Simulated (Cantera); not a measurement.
Input: 1 mol Si, 0.77 mol NH₃, 19 mol CO, equilibrated at 1.33 mbar.

Equilibrium computed with Cantera from the NASA thermochemical tables; the gas is ideal and each condensed phase is pure. Candidate condensed phases: C, C₆H₆, C₇H₈, C₈H₁₈, H₂O, Si, SiC, SiO₂, Si₂N₂O, Si₃N₄; 151 gas species. Equilibrium is a limit: real reactors are often held back by kinetics, nucleation or transport. All values below are at 948 K.

Base state: CO 0.915, H₂ 0.0623, N₂ 0.0208, CO₂ 0.00195, H₂O 7.36e-5 (mole fractions); condensed: C(graphite) + SiO₂(β-quartz).

What changes in the equilibrium state with this change: pressure from 1.33 mbar to 49.0 mbar?


| species | before | after |
|---|---|---|
| CO | 0.915 | 0.850 |
| H₂ | 0.0623 | 0.0637 |
| CO₂ | 0.00195 | 0.0620 |
| H₂O | 7.36e-5 | 0.00257 |
| N₂ | 0.0208 | 0.0221 |
| CH₄ | 8.89e-7 | 3.41e-5 |
| C(graphite), mol | 2.04 | 3.12 |
| SiO₂(β-quartz), mol | 1.00 | 1.00 |

What changes in the equilibrium state with this change: pressure from 1.33 mbar to 57.0 mbar?


```csv
species,before,after
CO,0.915,0.840
CO₂,0.00195,0.0705
H₂,0.0623,0.0638
H₂O,7.36e-5,0.00296
N₂,0.0208,0.0223
CH₄,8.89e-7,3.99e-5
"C(graphite), mol",2.04,3.27
"SiO₂(β-quartz), mol",1.00,1.00
```
